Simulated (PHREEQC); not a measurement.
**Alkaline etch or developer (model solution)**

Dissolve 0.016 mol TMAH and 0.0028 mol NaAlO2 per kg of water at 25 °C. Closed to the air; pH follows from the charge balance.

Equilibrium calculation in PHREEQC: ion-association model, wateq4f.dat.

Give the saturation index SI = log(IAP/K) of Boehmite (AlOOH), Al(OH)3(a) (Al(OH)3), before anything precipitates. Which could form?

Boehmite -0.67; Al(OH)3(a) -2.89. All of them are undersaturated. (pH 12.14.)

(CH3)4N+ isn't in the database: it is added as a free cation with an ion size of 4 Å.

A positive SI says that a solid can form, not how fast.
